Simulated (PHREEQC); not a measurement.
Acid mine or pickling water: an equilibrium model

Synthetic water in mg/kgw, 30 °C, pH 3.73, pe 8.3: Na 158; K 161; Ca 152; Mg 73.2; Cl 23.4; S(6) as SO4 1240; Mn(2) 1.27; Cu(2) 0.295; Ba 11.

Valence states are taken as typed.

Equilibrium calculation in PHREEQC: ion-association model, wateq4f.dat.

No solid was allowed to form.

Task: Estimate the ionic strength, charge-balance error.

Result: ionic strength 0.0343 mol/kgw; charge-balance error -3.3 %.

Task: In which forms is Mg present?

Result: Mg+2 59 %, MgSO4 41 % of the Mg.

Examples of supersaturated solids here: Barite. Others may be too.
